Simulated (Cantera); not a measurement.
Adiabatic ignition

An adiabatic, constant-pressure homogeneous reactor starts with 9.57 % C₂H₄, 18.0 % O₂, 67.5 % N₂, 4.98 % H₂O, equivalence ratio 1.6, at 1375 K and 0.987 atm.

Detailed kinetics in Cantera: GRI-Mech 3.0 (53 species, 325 reactions). GRI-Mech 3.0 was tuned for natural gas; its chemistry of ethylene as a main component is partial and can be far from experiment.

```tsv
t (s)	T (K)	x C₂H₄	x O₂	x H₂O	x CH₂O	x H₂O₂	x N₂O
2.00e-6	1375	0.0957	0.180	0.0498	2.61e-10	<1e-12	<1e-12
4.43e-6	1375	0.0957	0.180	0.0498	1.46e-9	1.42e-12	<1e-12
9.80e-6	1375	0.0957	0.180	0.0498	1.36e-8	1.99e-11	<1e-12
2.17e-5	1375	0.0957	0.180	0.0498	5.60e-7	1.15e-9	<1e-12
4.80e-5	1521	0.0720	0.153	0.0624	0.00369	0.000200	2.81e-9
0.000106	2641	<1e-12	0.00263	0.131	2.49e-9	6.35e-8	6.25e-8
0.000235	2691	<1e-12	0.00201	0.134	2.81e-9	6.16e-8	7.59e-8
0.000521	2729	<1e-12	0.00154	0.137	3.15e-9	5.93e-8	8.93e-8
0.00115	2737	<1e-12	0.00138	0.138	3.29e-9	5.74e-8	9.66e-8
0.00255	2735	<1e-12	0.00133	0.137	3.31e-9	5.60e-8	1.05e-7
0.00565	2733	<1e-12	0.00130	0.137	3.32e-9	5.52e-8	1.11e-7
0.0125	2733	<1e-12	0.00130	0.137	3.32e-9	5.51e-8	1.12e-7
0.0277	2733	<1e-12	0.00130	0.137	3.32e-9	5.51e-8	1.12e-7
0.0612	2733	<1e-12	0.00130	0.137	3.32e-9	5.51e-8	1.12e-7
0.136	2733	<1e-12	0.00130	0.137	3.32e-9	5.51e-8	1.12e-7
0.300	2733	<1e-12	0.00130	0.137	3.32e-9	5.51e-8	1.12e-7
```
x: mole fraction; the columns are a selection and need not sum to one.

```yaml
time_of_steepest_temperature_rise: 57.8 µs
temperature at 0.300 s: 2733 K
equilibrium_temperature: 2733 K
x(C₂H₄) at 0.300 s: <1e-12 (gas-phase equilibrium <1e-12)
x(O₂) at 0.300 s: 0.00130 (gas-phase equilibrium 0.00130)
x(H₂O) at 0.300 s: 0.137 (gas-phase equilibrium 0.137)
```
